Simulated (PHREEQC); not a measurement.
PHREEQC input (ion-association model, wateq4f.dat):

```
SOLUTION 1
  temp 25
  units mol/kgw
  pH 7 charge
  Cl 0.016
  S(6) 0.234
  Li 0.068
  Ni 0.2
END
```

Output (species under 1e-10 mol/kgw left out):

```
Initial solution 1.

-----------------------------Solution composition------------------------------

	Elements           Molality       Moles

	Cl                1.600e-02   1.600e-02
	Li                6.800e-02   6.800e-02
	Ni                2.000e-01   2.000e-01
	S(6)              2.340e-01   2.340e-01

----------------------------Description of solution----------------------------

                                       pH  =   2.463      Charge balance
                                       pe  =   4.000
                        Activity of water  =   0.993
                 Ionic strength (mol/kgw)  =   4.509e-01
                       Mass of water (kg)  =   1.000e+00
                 Total alkalinity (eq/kg)  =  -1.600e-02
                       Temperature (°C)  =  25.00
                  Electrical balance (eq)  =  -8.373e-11
 Percent error, 100*(Cat-|An|)/(Cat+|An|)  =  -0.00
                               Iterations  =  13
                                  Total H  = 1.110284e+02
                                  Total O  = 5.644222e+01

----------------------------Distribution of species----------------------------

                                               Log       Log       Log    mole V
   Species          Molality    Activity  Molality  Activity     Gamma  cm³/mol

   H+              4.484e-03   3.443e-03    -2.348    -2.463    -0.115      0.00
   H2O             5.551e+01   9.931e-01     1.744    -0.003     0.000     18.07
Cl            1.600e-02
   Cl-             1.507e-02   9.811e-03    -1.822    -2.008    -0.187     (0)
   NiCl+           8.844e-04   6.468e-04    -3.053    -3.189    -0.136     (0)
   NiCl2           2.077e-05   2.304e-05    -4.683    -4.638     0.045     (0)
Li            6.800e-02
   Li+             6.155e-02   4.384e-02    -1.211    -1.358    -0.147     (0)
   LiSO4-          6.448e-03   4.431e-03    -2.191    -2.353    -0.163     (0)
Ni            2.000e-01
   NiSO4           1.068e-01   1.185e-01    -0.971    -0.926     0.045     (0)
   Ni+2            9.176e-02   2.624e-02    -1.037    -1.581    -0.544     (0)
   NiCl+           8.844e-04   6.468e-04    -3.053    -3.189    -0.136     (0)
   Ni(SO4)2-2      5.153e-04   1.474e-04    -3.288    -3.832    -0.544     (0)
   NiCl2           2.077e-05   2.304e-05    -4.683    -4.638     0.045     (0)
   NiOH+           1.429e-09   1.045e-09    -8.845    -8.981    -0.136     (0)
S(6)          2.340e-01
   SO4-2           1.082e-01   2.316e-02    -0.966    -1.635    -0.669     (0)
   NiSO4           1.068e-01   1.185e-01    -0.971    -0.926     0.045     (0)
   HSO4-           1.152e-02   7.752e-03    -1.939    -2.111    -0.172     (0)
   LiSO4-          6.448e-03   4.431e-03    -2.191    -2.353    -0.163     (0)
   Ni(SO4)2-2      5.153e-04   1.474e-04    -3.288    -3.832    -0.544     (0)

------------------------------Saturation indices-------------------------------

  Phase               SI** log IAP   log K(298 K,   1 atm)

  Bunsenite        -9.11      3.34   12.45  NiO
  H2(g)           -12.93    -16.08   -3.15  H2
  H2O(g)           -1.51     -0.00    1.51  H2O
  Morenosite       -0.88     -3.24   -2.36  NiSO4:7H2O
  Ni(OH)2          -7.46      3.34   10.80  Ni(OH)2
  Ni4(OH)6SO4     -25.20      6.80   32.00  Ni4(OH)6SO4
  O2(g)           -57.34    -60.23   -2.89  O2
  Retgersite       -1.19     -3.23   -2.04  NiSO4:6H2O

**For a gas, SI = log10(fugacity). Fugacity = pressure * phi / 1 atm.
  For ideal gases, phi = 1.
```

No solid was allowed to form. Species that the database lacks are ignored. Rows of some solids may be left out of the saturation table. The pe isn't typed and stays at its default of 4, so the indices of metals, sulfur and redox gases mean little.
